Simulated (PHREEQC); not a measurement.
Make-up at 25 °C: 0.29 mol/kgw K2HPO4, 0.036 mol/kgw KHF2, 0.0023 mol/kgw CO2 and 0.45 mol/kgw KBr. Closed to the air; pH follows from the charge balance.

Model: ion-association model, phreeqc.dat, run in PHREEQC.

This is a speciation only: nothing precipitates in the calculation.

Problem. Predict the pH, activity of water, density.

Solution. pH 7.31; activity of water 0.969; density 1.075 g/cm³.

Problem. In which forms is C present?

Solution. HCO3- 94 %, CO2 5.3 % of the C.

Caution: at this ionic strength the ion-association model is outside its range; a Pitzer model would be the better tool where its parameters exist. Complexes and solids missing from the database can't appear.
